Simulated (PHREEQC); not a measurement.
PHREEQC input (ion-association model, wateq4f.dat):

```
SOLUTION 1
  temp 25
  units mmol/kgw
  pH 7 charge
  F 143.93
  Cs 0.43
  Si 23
  Cl 15
END
```

Output (species under 1e-10 mol/kgw left out):

```
Initial solution 1.

-----------------------------Solution composition------------------------------

	Elements           Molality       Moles

	Cl                1.500e-02   1.500e-02
	Cs                4.300e-04   4.300e-04
	F                 1.439e-01   1.439e-01
	Si                2.300e-02   2.300e-02

----------------------------Description of solution----------------------------

                                       pH  =   1.303      Charge balance
                                       pe  =   4.000
                        Activity of water  =   0.998
                 Ionic strength (mol/kgw)  =   8.274e-02
                       Mass of water (kg)  =   1.000e+00
                 Total alkalinity (eq/kg)  =  -1.585e-01
                       Temperature (°C)  =  25.00
                  Electrical balance (eq)  =   1.162e-11
 Percent error, 100*(Cat-|An|)/(Cat+|An|)  =   0.00
                               Iterations  =  13
                                  Total H  = 1.110827e+02
                                  Total O  = 5.550809e+01

----------------------------Distribution of species----------------------------

                                               Log       Log       Log    mole V
   Species          Molality    Activity  Molality  Activity     Gamma  cm³/mol

   H+              5.978e-02   4.981e-02    -1.223    -1.303    -0.079      0.00
   H2O             5.551e+01   9.982e-01     1.744    -0.001     0.000     18.07
Cl            1.500e-02
   Cl-             1.500e-02   1.167e-02    -1.824    -1.933    -0.109     (0)
Cs            4.300e-04
   Cs+             4.300e-04   3.406e-04    -3.367    -3.468    -0.101     (0)
F             1.439e-01
   SiF6-2          2.253e-02   9.000e-03    -1.647    -2.046    -0.399     (0)
   HF              8.231e-03   8.389e-03    -2.085    -2.076     0.008     (0)
   H2F2            1.799e-04   1.834e-04    -3.745    -3.737     0.008     (0)
   F-              1.448e-04   1.123e-04    -3.839    -3.950    -0.110     (0)
   HF2-            4.660e-06   3.615e-06    -5.332    -5.442    -0.110     (0)
Si            2.300e-02
   SiF6-2          2.253e-02   9.000e-03    -1.647    -2.046    -0.399     (0)
   H4SiO4          4.691e-04   4.781e-04    -3.329    -3.320     0.008     (0)

------------------------------Saturation indices-------------------------------

  Phase               SI** log IAP   log K(298 K,   1 atm)

  Chalcedony        0.23     -3.32   -3.55  SiO2
  Cristobalite      0.27     -3.32   -3.59  SiO2
  H2(g)           -10.61    -13.76   -3.15  H2
  H2O(g)           -1.51     -0.00    1.51  H2O
  O2(g)           -61.98    -64.87   -2.89  O2
  Quartz            0.66     -3.32   -3.98  SiO2
  Silicagel        -0.30     -3.32   -3.02  SiO2
  SiO2(a)          -0.61     -3.32   -2.71  SiO2

**For a gas, SI = log10(fugacity). Fugacity = pressure * phi / 1 atm.
  For ideal gases, phi = 1.
```

Precipitation was switched off in this run. The solution is supersaturated, for example in Quartz (slow to form), Chalcedony (slow to form), so a real one may precipitate; this is no full list. SiF6-2 is the database's only silicon fluoride. Rows of some solids may be left out of the saturation table. The pe isn't typed and stays at its default of 4, so the indices of metals, sulfur and redox gases mean little.
